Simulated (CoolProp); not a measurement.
Vapour-liquid equilibrium of R125 (1) + CF3OCH3 (HFE-143m) (2) at 0.403 MPa; x and y are mole fractions of (1).

Values from CoolProp's multi-fluid Helmholtz-energy mixture model, Lemmon 2005 and Akasaka 2012; pair parameters Bell 2016.

Problem. Give the bubble temperature and the first vapour's composition at x = 0.05, 0.8, 0.95. Is there an azeotrope?

Solution. x = 0.05: 11.5 °C, y = 0.099; x = 0.8: -11.0 °C, y = 0.909; x = 0.95: -14.2 °C, y = 0.980. No azeotrope shows between x = 0.05 and 0.95.

The pair parameters rest on a limited set of measurements; away from them the model extrapolates.
